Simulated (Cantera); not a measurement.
A freely propagating, adiabatic, planar premixed flame of 6.58 % CH4, 0.493 % H2, 20.6 % O2, 72.3 % N2, equivalence ratio 0.65, unburnt at 475 K and 1.01 bar; multicomponent+Soret transport, grid criteria slope 0.08 and curve 0.16, no radiation.

Cantera simulation using GRI-Mech 3.0 (53 species, 325 reactions); the numbers are that mechanism's predictions, not measurements. Burning velocities carry a grid error of a few per cent, more on coarse grids.

x: mole fraction of selected species; z is measured from the peak of heat release.

| z (mm) | T (K) | u (m/s) | x CH4 | x H2 | x O2 | x CH2CO | x H2O2 | x O |
|---|---|---|---|---|---|---|---|---|
| -1.45 | 475 | 0.517 | 0.0657 | 0.00491 | 0.206 | <1e-8 | 3.43e-8 | <1e-8 |
| -0.964 | 478 | 0.520 | 0.0654 | 0.00489 | 0.206 | 1.05e-8 | 3.86e-7 | <1e-8 |
| -0.723 | 489 | 0.532 | 0.0645 | 0.00489 | 0.205 | 7.12e-8 | 1.69e-6 | <1e-8 |
| -0.482 | (withheld) | 0.602 | 0.0602 | 0.00506 | 0.202 | 8.29e-7 | 9.12e-6 | 1.64e-8 |
| -0.241 | (withheld) | 0.964 | 0.0423 | 0.00607 | 0.175 | 1.10e-5 | 2.83e-5 | 4.37e-6 |
| -0.120 | (withheld) | 1.34 | 0.0237 | 0.00690 | 0.143 | 3.36e-5 | 2.13e-5 | 7.67e-5 |
| 0 | (withheld) | 1.70 | 0.00558 | 0.00639 | 0.106 | 3.89e-5 | 1.97e-6 | 0.000868 |
| 0.120 | 1681 | 1.85 | 0.000365 | 0.00406 | 0.0861 | 5.31e-6 | 6.45e-7 | 0.00289 |
| 0.241 | 1737 | 1.91 | 1.35e-5 | 0.00296 | 0.0798 | 2.26e-7 | 5.31e-7 | 0.00352 |
| 0.482 | 1804 | 1.97 | 2.88e-8 | 0.00232 | 0.0758 | <1e-8 | 3.84e-7 | 0.00301 |
| 0.964 | 1870 | 2.04 | <1e-8 | 0.00146 | 0.0736 | <1e-8 | 2.42e-7 | 0.00183 |
| 1.93 | 1915 | 2.08 | <1e-8 | 0.000659 | 0.0728 | <1e-8 | 1.39e-7 | 0.000803 |
| 3.86 | 1937 | 2.10 | <1e-8 | 0.000249 | 0.0727 | <1e-8 | 8.06e-8 | 0.000302 |

Complete the blanks.


- -0.482, T (K): 553
- -0.241, T (K): 881
- -0.120, T (K): 1215
- 0, T (K): 1541
